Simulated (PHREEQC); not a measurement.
Part of a PHREEQC output (ion-association model, wateq4f.dat) (species under 1e-09 mol/kgw left out):

```
Initial solution 1.

-----------------------------Solution composition------------------------------

	Elements           Molality       Moles

	C(4)              1.200e-02   1.200e-02
	Cl                2.200e-01   2.200e-01
	K                 1.200e-02   1.200e-02
	Na                2.207e-01   2.207e-01
	S(6)              3.300e-04   3.300e-04

----------------------------Description of solution----------------------------

                                       pH  =   7.711      Charge balance
                                       pe  =   4.000
                        Activity of water  =   0.992
                 Ionic strength (mol/kgw)  =   2.320e-01
                       Mass of water (kg)  =   1.000e+00
                 Total alkalinity (eq/kg)  =   1.200e-02
                       Total CO2 (mol/kg)  =   1.200e-02
                       Temperature (°C)  =  40.00
                  Electrical balance (eq)  =  -7.015e-17
 Percent error, 100*(Cat-|An|)/(Cat+|An|)  =  -0.00
                               Iterations  =   8
                                  Total H  = 1.110239e+02
                                  Total O  = 5.554325e+01

----------------------------Distribution of species----------------------------

                                               Log       Log       Log    mole V
   Species          Molality    Activity  Molality  Activity     Gamma  cm³/mol

   OH-             2.120e-06   1.460e-06    -5.674    -5.836    -0.162     (0)
   H+              2.471e-08   1.946e-08    -7.607    -7.711    -0.104      0.00
   H2O             5.551e+01   9.921e-01     1.744    -0.003     0.000     18.16
C(4)          1.200e-02
   HCO3-           1.075e-02   7.865e-03    -1.969    -2.104    -0.136     (0)
   NaHCO3          6.724e-04   7.093e-04    -3.172    -3.149     0.023     (0)
   CO2             2.901e-04   3.060e-04    -3.537    -3.514     0.023     (0)
   NaCO3-          2.034e-04   1.488e-04    -3.692    -3.827    -0.136     (0)
   CO3-2           8.462e-05   2.425e-05    -4.073    -4.615    -0.543     (0)
Cl            2.200e-01
   Cl-             2.200e-01   1.527e-01    -0.658    -0.816    -0.159     (0)
K             1.200e-02
   K+              1.199e-02   8.325e-03    -1.921    -2.080    -0.159     (0)
   KSO4-           6.728e-06   4.923e-06    -5.172    -5.308    -0.136     (0)
Na            2.207e-01
   Na+             2.197e-01   1.604e-01    -0.658    -0.795    -0.137     (0)
   NaHCO3          6.724e-04   7.093e-04    -3.172    -3.149     0.023     (0)
   NaCO3-          2.034e-04   1.488e-04    -3.692    -3.827    -0.136     (0)
   NaSO4-          7.888e-05   5.771e-05    -4.103    -4.239    -0.136     (0)
S(6)          3.300e-04
   SO4-2           2.444e-04   6.560e-05    -3.612    -4.183    -0.571     (0)
   NaSO4-          7.888e-05   5.771e-05    -4.103    -4.239    -0.136     (0)
   KSO4-           6.728e-06   4.923e-06    -5.172    -5.308    -0.136     (0)

------------------------------Saturation indices-------------------------------

  Phase               SI** log IAP   log K(313 K,   1 atm)

  CO2(g)           -1.89     -3.51   -1.62  CO2
  H2(g)           -23.42    -26.63   -3.21  H2
  H2O(g)           -1.14     -0.00    1.14  H2O
  Halite           -3.23     -1.61    1.61  NaCl
  Mirabilite       -5.36     -5.81   -0.45  Na2SO4:10H2O
  Nahcolite        -2.48     -2.90   -0.42  NaHCO3
  Natron           -5.48     -6.24   -0.76  Na2CO3:10H2O
  O2(g)           -31.53    -34.51   -2.98  O2
  Thenardite       -5.57     -5.77   -0.20  Na2SO4
  Thermonatrite    -6.24     -6.21    0.03  Na2CO3:H2O
  Trona            -7.68     -9.11   -1.43  NaHCO3:Na2CO3:2H2O

**For a gas, SI = log10(fugacity). Fugacity = pressure * phi / 1 atm.
  For ideal gases, phi = 1.
```

### Question
What share of the C does its main species hold, and what mean charge does dissolved C carry?

### Answer
HCO3- holds 90 % of the C; over all its species the charge per C is -0.93.

Precipitation was switched off in this run. At this temperature some constants are extrapolated from 25 °C, and those without enthalpy data are left unchanged. Rows of some solids may be left out of the saturation table. The pe isn't typed and stays at its default of 4, so the indices of metals, sulfur and redox gases mean little. Solids whose constants lack an enthalpy keep their 25 °C log K in the table.
